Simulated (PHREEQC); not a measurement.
Consider water at 25 °C with 0.54 mol KCl and 0.18 mol Na2SO4 per kg of water. Closed to the air; pH follows from the charge balance.

Computed with PHREEQC (Pitzer model, pitzer.dat).

Task: Give the saturation index SI = log(IAP/K) of Sylvite (KCl), Mirabilite (Na2SO4:10H2O), Glaserite (NaK3(SO4)2), before anything precipitates. Which could form?

Result: Sylvite -1.91; Mirabilite -2.04; Glaserite -2.10. All of them are undersaturated.

A positive SI says that a solid can form, not how fast.
